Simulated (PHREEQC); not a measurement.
Solution (45 °C): 0.003 mol/kgw NH4HF2, 9.5e-05 mol/kgw H2SiF6, 0.029 mol/kgw H3AsO4 and 4.1e-05 mol/kgw H2SO4. Closed to the air; pH follows from the charge balance.

The numbers come from PHREEQC with the ion-association model, wateq4f.dat.

Give the saturation index SI = log(IAP/K) of Chalcedony (SiO2), Quartz (SiO2), before anything precipitates. Which could form?

Chalcedony -1.20; Quartz -0.83. All of them are undersaturated. (pH 2.11.)

Away from 25 °C the constants follow the database's enthalpies or fits; those with neither stay at their 25 °C values. SiF6-2 is the database's only silicon fluoride.

A positive SI says that a solid can form, not how fast.
